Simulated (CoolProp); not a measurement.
A single-stage vapour-compression cycle with the fluid: evaporating at 228.15 K (dew point), condensing at 292.15 K (bubble point), superheat 2 K, subcooling 2 K, compressor efficiency 0.85, no pressure losses. The same conditions are run with several fluids, on thermodynamics alone (safety and materials aside).

Computed with CoolProp (reference Helmholtz-energy equation of state of each fluid (R125: Lemmon 2005; R1234yf: Lemmon 2022; R1123: Akasaka 2020; hydrogen sulfide: Lemmon 2006; R404A: Lemmon 2003; fluoroethane (R161): Wu 2012)). Blends and air are pseudo-pure fits.

```json
[
 {"fluid": "R125", "cooling COP": "2.03", "pressure ratio": "9.97", "discharge temperature (K)": "305.4", "refrigerating effect (kJ/kg)": "88.7", "volumetric capacity (kJ/m³)": "686"},
 {"fluid": "R1234yf", "cooling COP": "2.18", "pressure ratio": "11.9", "discharge temperature (K)": "302.6", "refrigerating effect (kJ/kg)": "112", "volumetric capacity (kJ/m³)": "332"},
 {"fluid": "R1123", "cooling COP": "2.09", "pressure ratio": "8.35", "discharge temperature (K)": "323.9", "refrigerating effect (kJ/kg)": "126", "volumetric capacity (kJ/m³)": "1260"},
 {"fluid": "hydrogen sulfide", "cooling COP": "2.28", "pressure ratio": "8.36", "discharge temperature (K)": "413.1", "refrigerating effect (kJ/kg)": "402", "volumetric capacity (kJ/m³)": "1540"},
 {"fluid": "R404A", "cooling COP": "2.11", "pressure ratio": "10.3", "discharge temperature (K)": "313.9", "refrigerating effect (kJ/kg)": "118", "volumetric capacity (kJ/m³)": "653"},
 {"fluid": "fluoroethane (R161)", "cooling COP": "2.36", "pressure ratio": "11.0", "discharge temperature (K)": "347.3", "refrigerating effect (kJ/kg)": "306", "volumetric capacity (kJ/m³)": "561"}
]
```
